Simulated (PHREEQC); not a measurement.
Predominance of As at 25 °C: total As 1e-05 mol/kgw, F 0.057, in an inert sodium salt; pH is set by adding NaOH or an inert acid, and the ionic strength runs from 0.18 to 0.33 mol/kgw over the map. No CO2 enters from the air. The second axis is pe, inside the stability field of water, with full redox equilibrium. Only these solids could form: Arsenolite, As_native.  Each point names the form that holds most of the As.

All values are PHREEQC results (ion-association model, wateq4f.dat), not measurements.

### Question
Which form predominates at each of these points? (1) pH 3, pe 3.5 (Eh 0.21 V); (2) pH 8, pe 11 (Eh 0.65 V); (3) pH 2, pe 3.5 (Eh 0.21 V); (4) pH 10, pe 2 (Eh 0.12 V).

### Answer
(1) H3AsO3 (aq); (2) HAsO4-2; (3) H3AsO3 (aq); (4) HAsO4-2.

Phases and species missing from the database can't appear, and slow reactions may keep a real system off this map.
